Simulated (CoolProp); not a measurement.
CHF3 (R23) at 293.15 K and 3.36 MPa is compressed adiabatically to 9.99 MPa with isentropic efficiency 0.8. Each further row changes one setting.

Computed with CoolProp (reference Helmholtz-energy equation of state, Penoncello 2003).

| case | work (kJ/kg) | final temperature (K) | final density (kg/m³) |
|---|---|---|---|
| as stated | 32.7 | 368.0 | 360 |
| efficiency 1 | 26.1 | 364.0 | 376 |
| efficiency 0.65 | 40.2 | 372.8 | 343 |
